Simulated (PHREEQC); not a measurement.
A PHREEQC input (ion-association model, wateq4f.dat):

```
SOLUTION 1
  temp 69
  units mg/L
  pH 5.89
  pe 11.7
  Na 4.2
  K 0.497
  Ca 1,96
  Mg 0.167
  Cl 1.49
  S(6) 0.749 as SO4
  Alkalinity 14.8 as HCO3
  Sr 0.203
  Pb 0.0225
  Ni 0.0204
END
USE solution 1
EQUILIBRIUM_PHASES 1
  Celestite 0 0
  CO2(g) -2 10
END
```

The run finishes without an error or a warning.

Its last state differs from that of the intended input:

```
quantity                    as run  intended
------------------------  --------  --------
ionic strength (mol/kgw)  0.000324  0.000371
CaHCO3+ (mol/kgw)          9.69e-8   1.89e-7
CaSO4 (mol/kgw)            4.56e-8   8.78e-8
CaCO3 (mol/kgw)            7.84e-9   1.52e-8
CaOH+ (mol/kgw)           1.27e-11  2.48e-11
```

Q: One thing in the input isn't as intended. What explains the difference?

A: Several could match; the one computed here: The fault: a decimal comma in the Ca value. The line should read `Ca 1.96` where the input has `Ca 1,96`.
